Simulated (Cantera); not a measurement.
An adiabatic, constant-volume homogeneous reactor starts with CH4 : C2H6 : O2 : N2 = 1 : 0.065 : 4.74 : 17.8 (molar parts), at 1550 K and 2000000 Pa. Integrator tolerance rtol = 1e-08.

Detailed kinetics in Cantera: GRI-Mech 3.0 (53 species, 325 reactions). The pressure lies above the range GRI-Mech 3.0 was tuned for (to about 10 atm).

Task: What does this change do: pressure from 2000000 Pa to 79000 Pa?

Result: 
```csv
quantity,before,after
time of steepest temperature rise,25.0 µs,0.217 ms
temperature at 0.300 s,2659 K,2560 K
equilibrium temperature,2659 K,2560 K
x(CH4) at 0.300 s,<1e-12 (gas-phase equilibrium <1e-12),<1e-12 (gas-phase equilibrium <1e-12)
x(C2H6) at 0.300 s,<1e-12 (gas-phase equilibrium <1e-12),<1e-12 (gas-phase equilibrium <1e-12)
x(O2) at 0.300 s,0.0948 (gas-phase equilibrium 0.0948),0.0954 (gas-phase equilibrium 0.0954)
x(O) at 0.300 s,0.00160 (gas-phase equilibrium 0.00160),0.00524 (gas-phase equilibrium 0.00524)
x(H2O2) at 0.300 s,1.55e-6 (gas-phase equilibrium 1.55e-6),2.36e-7 (gas-phase equilibrium 2.36e-7)
x(CH2CO) at 0.300 s,<1e-12 (gas-phase equilibrium <1e-12),<1e-12 (gas-phase equilibrium <1e-12)
x(HCO) at 0.300 s,1.65e-9 (gas-phase equilibrium 1.65e-9),1.25e-9 (gas-phase equilibrium 1.25e-9)
```

Task: What does this change do: initial temperature 1550 to 1625 K?

Result: 
```json
[
 {"quantity": "time of steepest temperature rise", "before": "25.0 µs", "after": "14.1 µs"},
 {"quantity": "temperature at 0.300 s", "before": "2659 K", "after": "2710 K"},
 {"quantity": "equilibrium temperature", "before": "2659 K", "after": "2710 K"},
 {"quantity": "x(CH4) at 0.300 s", "before": "<1e-12 (gas-phase equilibrium <1e-12)", "after": "<1e-12 (gas-phase equilibrium <1e-12)"},
 {"quantity": "x(C2H6) at 0.300 s", "before": "<1e-12 (gas-phase equilibrium <1e-12)", "after": "<1e-12 (gas-phase equilibrium <1e-12)"},
 {"quantity": "x(O2) at 0.300 s", "before": "0.0948 (gas-phase equilibrium 0.0948)", "after": "0.0938 (gas-phase equilibrium 0.0938)"},
 {"quantity": "x(O) at 0.300 s", "before": "0.00160 (gas-phase equilibrium 0.00160)", "after": "0.00201 (gas-phase equilibrium 0.00201)"},
 {"quantity": "x(H2O2) at 0.300 s", "before": "1.55e-6 (gas-phase equilibrium 1.55e-6)", "after": "1.66e-6 (gas-phase equilibrium 1.66e-6)"},
 {"quantity": "x(CH2CO) at 0.300 s", "before": "<1e-12 (gas-phase equilibrium <1e-12)", "after": "<1e-12 (gas-phase equilibrium <1e-12)"},
 {"quantity": "x(HCO) at 0.300 s", "before": "1.65e-9 (gas-phase equilibrium 1.65e-9)", "after": "2.64e-9 (gas-phase equilibrium 2.64e-9)"}
]
```
